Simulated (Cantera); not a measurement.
What does this Cantera script print?

```python
import numpy as np
import cantera as ct

gas_names = """
    H HO2 H2 H2O H2O2 O OH O2 O3 Si SiH SiH2 SiH3 SiH4 SiO SiO2 Si2 Si3
""".split()
cond_names = """
    H2O(s) H2O(L) Si(cr) Si(L) SiO2(Lqz) SiO2(hqz) SiO2(L)
""".split()


# ... load() reads the species with a 1 bar reference pressure and builds the phases ...
atoms = {
    'SiO2': {'Si': 1, 'O': 2},
    'H2': {'H': 2},
}
top_T = {}  # K; cautious upper limits of use, not melting points


# ... equilibrate(T, P, feed) seeds the gas with the atoms and calls Mixture.equilibrate('TP', solver="vcs", rtol=1e-11, max_steps=5000) ...
results = []
feed = {'SiO2': 1, 'H2': 29}  # mol
for P in [10, 36, 130, 460, 1700, 6000, 22000, 77000, 280000, 1000000]:
    for T in [1325, 1375, 1425, 1475, 1525, 1575, 1625, 1675, 1725, 1775, 1825, 1875]:
        mix = equilibrate(T, P, feed)
        results.append((T, P, feed, dict(zip(mix.species_names, mix.species_moles))))

for T, P, feed, n in results:
    print(f"{T:7g} {P:10.4g}  " + (" + ".join(c for c in cond_names if n.get(c, 0) > 1e-12) or "gas only"))
```

Result:

```
   1325         10  SiO2(hqz)
   1375         10  SiO2(hqz)
   1425         10  SiO2(hqz)
   1475         10  SiO2(hqz)
   1525         10  SiO2(hqz)
   1575         10  SiO2(hqz)
   1625         10  SiO2(hqz)
   1675         10  gas only
   1725         10  gas only
   1775         10  gas only
   1825         10  gas only
   1875         10  gas only
   1325         36  SiO2(hqz)
   1375         36  SiO2(hqz)
   1425         36  SiO2(hqz)
   1475         36  SiO2(hqz)
   1525         36  SiO2(hqz)
   1575         36  SiO2(hqz)
   1625         36  SiO2(hqz)
   1675         36  SiO2(hqz)
   1725         36  gas only
   1775         36  gas only
   1825         36  gas only
   1875         36  gas only
   1325        130  SiO2(hqz)
   1375        130  SiO2(hqz)
   1425        130  SiO2(hqz)
   1475        130  SiO2(hqz)
   1525        130  SiO2(hqz)
   1575        130  SiO2(hqz)
   1625        130  SiO2(hqz)
   1675        130  SiO2(hqz)
   1725        130  SiO2(L)
   1775        130  SiO2(L)
   1825        130  gas only
   1875        130  gas only
   1325        460  SiO2(hqz)
   1375        460  SiO2(hqz)
   1425        460  SiO2(hqz)
   1475        460  SiO2(hqz)
   1525        460  SiO2(hqz)
   1575        460  SiO2(hqz)
   1625        460  SiO2(hqz)
   1675        460  SiO2(hqz)
   1725        460  SiO2(L)
   1775        460  SiO2(L)
   1825        460  SiO2(L)
   1875        460  gas only
   1325       1700  SiO2(hqz)
   1375       1700  SiO2(hqz)
   1425       1700  SiO2(hqz)
   1475       1700  SiO2(hqz)
   1525       1700  SiO2(hqz)
   1575       1700  SiO2(hqz)
   1625       1700  SiO2(hqz)
   1675       1700  SiO2(hqz)
   1725       1700  SiO2(L)
   1775       1700  SiO2(L)
   1825       1700  SiO2(L)
   1875       1700  SiO2(L)
   1325       6000  SiO2(hqz)
   1375       6000  SiO2(hqz)
   1425       6000  SiO2(hqz)
   1475       6000  SiO2(hqz)
   1525       6000  SiO2(hqz)
   1575       6000  SiO2(hqz)
   1625       6000  SiO2(hqz)
   1675       6000  SiO2(hqz)
   1725       6000  SiO2(L)
   1775       6000  SiO2(L)
   1825       6000  SiO2(L)
   1875       6000  SiO2(L)
   1325    2.2e+04  SiO2(hqz)
   1375    2.2e+04  SiO2(hqz)
   1425    2.2e+04  SiO2(hqz)
   1475    2.2e+04  SiO2(hqz)
   1525    2.2e+04  SiO2(hqz)
   1575    2.2e+04  SiO2(hqz)
   1625    2.2e+04  SiO2(hqz)
   1675    2.2e+04  SiO2(hqz)
   1725    2.2e+04  SiO2(L)
   1775    2.2e+04  SiO2(L)
   1825    2.2e+04  SiO2(L)
   1875    2.2e+04  SiO2(L)
   1325    7.7e+04  SiO2(hqz)
   1375    7.7e+04  SiO2(hqz)
   1425    7.7e+04  SiO2(hqz)
   1475    7.7e+04  SiO2(hqz)
   1525    7.7e+04  SiO2(hqz)
   1575    7.7e+04  SiO2(hqz)
   1625    7.7e+04  SiO2(hqz)
   1675    7.7e+04  SiO2(hqz)
   1725    7.7e+04  SiO2(L)
   1775    7.7e+04  SiO2(L)
   1825    7.7e+04  SiO2(L)
   1875    7.7e+04  SiO2(L)
   1325    2.8e+05  SiO2(hqz)
   1375    2.8e+05  SiO2(hqz)
   1425    2.8e+05  SiO2(hqz)
   1475    2.8e+05  SiO2(hqz)
   1525    2.8e+05  SiO2(hqz)
   1575    2.8e+05  SiO2(hqz)
   1625    2.8e+05  SiO2(hqz)
   1675    2.8e+05  SiO2(hqz)
   1725    2.8e+05  SiO2(L)
   1775    2.8e+05  SiO2(L)
   1825    2.8e+05  SiO2(L)
   1875    2.8e+05  SiO2(L)
   1325      1e+06  SiO2(hqz)
   1375      1e+06  SiO2(hqz)
   1425      1e+06  SiO2(hqz)
   1475      1e+06  SiO2(hqz)
   1525      1e+06  SiO2(hqz)
   1575      1e+06  SiO2(hqz)
   1625      1e+06  SiO2(hqz)
   1675      1e+06  SiO2(hqz)
   1725      1e+06  SiO2(L)
   1775      1e+06  SiO2(L)
   1825      1e+06  SiO2(L)
   1875      1e+06  SiO2(L)
```

Method: chemical equilibrium by Gibbs-energy minimisation in Cantera with the NASA 1993 tables (ideal gas, pure condensed phases). The tables hold silica as quartz up to 1696 K and as liquid above; real silica turns to tridymite and cristobalite and melts near 1996 K.
